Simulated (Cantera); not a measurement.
A closed system holds: 1 mol TiCl4, a varied amount of NH3, at 1100 °C and 23.0 Pa.

Equilibrium computed with Cantera from the NASA thermochemical tables; the gas is ideal and each condensed phase is pure. Candidate condensed phases: NH4Cl, Ti, TiCl2, TiCl3, TiCl4, TiN; 17 gas species. The tables' values for TiCl2 are old estimates; treat these amounts as uncertain. TiN: taken at fixed stoichiometry. Equilibrium is a limit: real reactors are often held back by kinetics, nucleation or transport.

Q: At 4 mol NH3, list the 6 most abundant gas species with their mole fractions, and the condensed phases.

A: H2 0.436, HCl 0.391, N2 0.163, TiCl3 0.00895, TiCl4 0.000635, H 0.000145. Condensed: TiN(s).
